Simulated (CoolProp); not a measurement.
The fluid at 298.15 K and 0.866 MPa is throttled through a valve to 0.233 MPa with no heat exchange. The same conditions are run with several fluids, on thermodynamics alone (safety and materials aside).

Values from CoolProp's reference Helmholtz-energy equation of state of each fluid (R13: Platzer 1990; R1123: Akasaka 2020; dry air: Lemmon 2000; CHF3 (R23): Penoncello 2003; ethane: Bücker 2006). The equations of Platzer and Polt are older, rougher fits. Blends and air are pseudo-pure fits.

```csv
fluid,temperature change (K),final density (kg/m³)
R13,-7.7,10.3
R1123,-9.2,8.19
dry air,-1.4,2.74
CHF3 (R23),-8.5,6.91
ethane,-7.3,2.95
```
